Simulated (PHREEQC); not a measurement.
Dissolve 6.8 mmol/kgw MnSO4, 3.4 mmol/kgw H3AsO4 and 0.74 mmol/kgw NaHCO3 at 75 °C. Closed to the air; pH follows from the charge balance.

The numbers come from PHREEQC with the ion-association model, wateq4f.dat.

```csv
quantity,before,after
pH,3.00,2.89
ionic strength (mol/kgw),0.0194,0.0191
H2AsO4- (mol/kgw),0.00271,0.00256
H3AsO4 (mol/kgw),0.000693,0.000842
HCO3- (mol/kgw),4.10e-7,3.19e-8
HAsO4-2 (mol/kgw),3.57e-7,2.62e-7
SI of Nahcolite (NaHCO3),-9.49,-11.60
SI of Natron (Na2CO3:10H2O),-20.32,-23.54
```

Question: What was changed between the two runs?
(A) temperature from 75 to 55 °C
(B) MnSO4 left out
(C) MnSO4 from 0.0068 to 0.0102 mol/kgw
(D) NaHCO3 from 0.00074 to 7.4e-05 mol/kgw
(E) MnSO4 from 0.0068 to 0.00136 mol/kgw

Answer: D, NaHCO3 from 0.00074 to 7.4e-05 mol/kgw

This is a speciation only: nothing precipitates in the calculation. Constants without temperature data keep their 25 °C values here. The database has no arsenate complexes of Mn.
